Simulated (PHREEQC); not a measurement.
PHREEQC input (ion-association model, phreeqc.dat):

```
SOLUTION 1
  temp 60
  units mmol/kgw
  pH 7 charge
  C(4) 1.5
  K 1.5
  Na 8
  F 1.2
END
```

Output (species under 1e-10 mol/kgw left out):

```
Initial solution 1.

-----------------------------Solution composition------------------------------

	Elements           Molality       Moles

	C(4)              1.500e-03   1.500e-03
	F                 1.200e-03   1.200e-03
	K                 1.500e-03   1.500e-03
	Na                8.000e-03   8.000e-03

----------------------------Description of solution----------------------------

                                       pH  =  10.705      Charge balance
                                       pe  =   4.000
    Specific Conductance (µS/cm,  60°C)  = 3148
                        Density (g/cm³)  =   0.98364
                               Volume (L)  =   1.01709
                        Activity of water  =   1.000
                 Ionic strength (mol/kgw)  =   9.997e-03
                       Mass of water (kg)  =   1.000e+00
                 Total alkalinity (eq/kg)  =   8.300e-03
                       Total CO2 (mol/kg)  =   1.500e-03
                       Temperature (°C)  =  60.00
                  Electrical balance (eq)  =  -1.735e-18
 Percent error, 100*(Cat-|An|)/(Cat+|An|)  =  -0.00
                               Iterations  =   9
                                  Total H  = 1.110181e+02
                                  Total O  = 5.551620e+01

----------------------------Distribution of species----------------------------

                                               Log       Log       Log    mole V
   Species          Molality    Activity  Molality  Activity     Gamma  cm³/mol

   OH-             5.482e-03   4.899e-03    -2.261    -2.310    -0.049     -3.85
   H2O             5.551e+01   9.997e-01     1.744    -0.000     0.000     18.32
C(4)          1.500e-03
   CO3-2           9.098e-04   5.943e-04    -3.041    -3.226    -0.185     -5.82
   NaCO3-          4.083e-04   3.656e-04    -3.389    -3.437    -0.048      0.03
   HCO3-           1.814e-04   1.631e-04    -3.741    -3.788    -0.046     25.88
   NaHCO3          5.214e-07   5.226e-07    -6.283    -6.282     0.001      1.80
   CO2             6.256e-09   6.270e-09    -8.204    -8.203     0.001     36.19
F             1.200e-03
   F-              1.196e-03   1.069e-03    -2.922    -2.971    -0.049     -1.71
   NaF             4.175e-06   4.185e-06    -5.379    -5.378     0.001      8.15
K             1.500e-03
   K+              1.500e-03   1.341e-03    -2.824    -2.873    -0.049      9.80
Na            8.000e-03
   Na+             7.587e-03   6.806e-03    -2.120    -2.167    -0.047     -0.18
   NaCO3-          4.083e-04   3.656e-04    -3.389    -3.437    -0.048      0.03
   NaF             4.175e-06   4.185e-06    -5.379    -5.378     0.001      8.15
   NaHCO3          5.214e-07   5.226e-07    -6.283    -6.282     0.001      1.80

------------------------------Saturation indices-------------------------------

  Phase               SI** log IAP   log K(333 K,   1 atm)

  CO2(g)           -6.42     -8.20   -1.78  CO2
  H2(g)           -29.56    -32.70   -3.14  H2
  H2O(g)           -0.71     -0.00    0.71  H2O
  O2(g)           -13.81    -16.88   -3.06  O2

**For a gas, SI = log10(fugacity). Fugacity = pressure * phi / 1 atm.
  For ideal gases, phi = 1.
```

This is a speciation only: nothing precipitates in the calculation. Away from 25 °C the constants follow the database's enthalpies or fits; those with neither stay at their 25 °C values. Rows of some solids may be left out of the saturation table. The pe isn't typed and stays at its default of 4, so the indices of metals, sulfur and redox gases mean little. Solids whose constants lack an enthalpy keep their 25 °C log K in the table.
